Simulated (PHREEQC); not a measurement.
PHREEQC input (ion-association model, wateq4f.dat):

```
SOLUTION_SPECIES
  PO4-3 + 3H+ = H3PO4  # constants of phreeqc.dat
    -log_k 21.721
    -delta_h -10.1 kJ
SOLUTION 1
  temp 25
  units mmol/kgw
  pH 7 charge
  P 4.5
  K 4.5
  As(3) 0.12
  Na 0.12
  S(6) 0.064
  Zn 0.064
END
```

Output (species under 1e-08 mol/kgw left out):

```
Initial solution 1.

-----------------------------Solution composition------------------------------

	Elements           Molality       Moles

	As(3)             1.200e-04   1.200e-04
	K                 4.500e-03   4.500e-03
	Na                1.200e-04   1.200e-04
	P                 4.500e-03   4.500e-03
	S(6)              6.400e-05   6.400e-05
	Zn                6.400e-05   6.400e-05

----------------------------Description of solution----------------------------

                                       pH  =   5.561      Charge balance
                                       pe  =   4.000
                        Activity of water  =   1.000
                 Ionic strength (mol/kgw)  =   4.997e-03
                       Mass of water (kg)  =   1.000e+00
                 Total alkalinity (eq/kg)  =   1.200e-04
                       Temperature (°C)  =  25.00
                  Electrical balance (eq)  =  -4.208e-12
 Percent error, 100*(Cat-|An|)/(Cat+|An|)  =  -0.00
                               Iterations  =   8
                                  Total H  = 1.110217e+02
                                  Total O  = 5.552483e+01

----------------------------Distribution of species----------------------------

                                               Log       Log       Log    mole V
   Species          Molality    Activity  Molality  Activity     Gamma  cm³/mol

   H+              2.941e-06   2.746e-06    -5.532    -5.561    -0.030      0.00
   H2O             5.551e+01   9.998e-01     1.744    -0.000     0.000     18.07
As(3)         1.200e-04
   H3AsO3          1.200e-04   1.201e-04    -3.921    -3.920     0.000     (0)
   H2AsO3-         3.341e-08   3.097e-08    -7.476    -7.509    -0.033     (0)
K             4.500e-03
   K+              4.498e-03   4.166e-03    -2.347    -2.380    -0.033     (0)
   KSO4-           1.450e-06   1.347e-06    -5.839    -5.871    -0.032     (0)
   KHPO4-          8.035e-07   7.463e-07    -6.095    -6.127    -0.032     (0)
Na            1.200e-04
   Na+             1.200e-04   1.113e-04    -3.921    -3.954    -0.033     (0)
   NaSO4-          2.763e-08   2.567e-08    -7.559    -7.591    -0.032     (0)
   NaHPO4-         2.146e-08   1.993e-08    -7.668    -7.700    -0.032     (0)
P             4.500e-03
   H2PO4-          4.374e-03   4.063e-03    -2.359    -2.391    -0.032     (0)
   HPO4-2          1.237e-04   9.188e-05    -3.908    -4.037    -0.129     (0)
   H3PO4           1.640e-06   1.642e-06    -5.785    -5.785     0.000     (0)
   KHPO4-          8.035e-07   7.463e-07    -6.095    -6.127    -0.032     (0)
   NaHPO4-         2.146e-08   1.993e-08    -7.668    -7.700    -0.032     (0)
S(6)          6.400e-05
   SO4-2           6.200e-05   4.602e-05    -4.208    -4.337    -0.129     (0)
   KSO4-           1.450e-06   1.347e-06    -5.839    -5.871    -0.032     (0)
   ZnSO4           5.110e-07   5.116e-07    -6.292    -6.291     0.000     (0)
   NaSO4-          2.763e-08   2.567e-08    -7.559    -7.591    -0.032     (0)
   HSO4-           1.324e-08   1.228e-08    -7.878    -7.911    -0.033     (0)
Zn            6.400e-05
   Zn+2            6.347e-05   4.742e-05    -4.197    -4.324    -0.127     (0)
   ZnSO4           5.110e-07   5.116e-07    -6.292    -6.291     0.000     (0)
   ZnOH+           2.043e-08   1.894e-08    -7.690    -7.723    -0.033     (0)

------------------------------Saturation indices-------------------------------

  Phase               SI** log IAP   log K(298 K,   1 atm)

  Arsenolite       -6.46     -7.84   -1.38  As2O3
  As_native       -20.07    -32.60  -12.53  As
  Bianchite        -6.90     -8.66   -1.76  ZnSO4:6H2O
  Claudetite       -6.50     -7.84   -1.34  As2O3
  Goslarite        -6.70     -8.66   -1.96  ZnSO4:7H2O
  H2(g)           -19.12    -22.27   -3.15  H2
  H2O(g)           -1.51     -0.00    1.51  H2O
  Mirabilite      -11.13    -12.24   -1.11  Na2SO4:10H2O
  O2(g)           -44.94    -47.83   -2.89  O2
  Thenardite      -12.07    -12.24   -0.18  Na2SO4
  Zincite(c)       -4.34      6.80   11.14  ZnO
  Zincosite       -11.67     -8.66    3.01  ZnSO4
  Zn(OH)2-a        -5.65      6.80   12.45  Zn(OH)2
  Zn(OH)2-b        -4.95      6.80   11.75  Zn(OH)2
  Zn(OH)2-c        -5.40      6.80   12.20  Zn(OH)2
  Zn(OH)2-e        -4.70      6.80   11.50  Zn(OH)2
  Zn(OH)2-g        -4.91      6.80   11.71  Zn(OH)2
  Zn2(OH)2SO4      -9.36     -1.86    7.50  Zn2(OH)2SO4
  Zn3(PO4)2:4w     -2.58    -34.62  -32.04  Zn3(PO4)2:4H2O
  Zn3O(SO4)2      -29.54    -10.52   19.02  ZnO:2ZnSO4
  Zn4(OH)6SO4     -16.67     11.73   28.40  Zn4(OH)6SO4
  ZnMetal         -38.08    -12.32   25.76  Zn
  ZnO(a)           -4.51      6.80   11.31  ZnO
  ZnSO4:H2O        -8.09     -8.66   -0.57  ZnSO4:H2O

**For a gas, SI = log10(fugacity). Fugacity = pressure * phi / 1 atm.
  For ideal gases, phi = 1.
```

No solid was allowed to form. H3PO4, which wateq4f.dat lacks, is added to it with the constant of phreeqc.dat. The database has no phosphate complexes of Zn. Rows of some solids may be left out of the saturation table. The pe isn't typed and stays at its default of 4, so the indices of metals, sulfur and redox gases mean little.
